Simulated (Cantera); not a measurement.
Input: 1 mol acetone, 1.7 mol H2O, 0.63 mol O2, at 2075 K and 7500 Pa.

Equilibrium computed with Cantera from the NASA thermochemical tables; the gas is ideal and each condensed phase is pure. Candidate condensed phases: C, C6H6, C7H8, C8H18, H2O; 110 gas species. The feed counts by its element totals alone. Kinetics and transport are ignored.

Base state: H2 0.497, CO 0.372, H2O 0.108, CO2 0.0166, H 0.00686, OH 0.000169 (mole fractions); condensed: gas only.

**Question.** What changes in the equilibrium state with this change: temperature from 2075 K to 1125 K?

**Answer.** 
```csv
species,before,after
H2,0.497,0.532
CO,0.372,0.343
H2O,0.108,0.0786
CO2,0.0166,0.0461
OH,0.000169,<1e-9
H,0.00686,1.18e-7
```
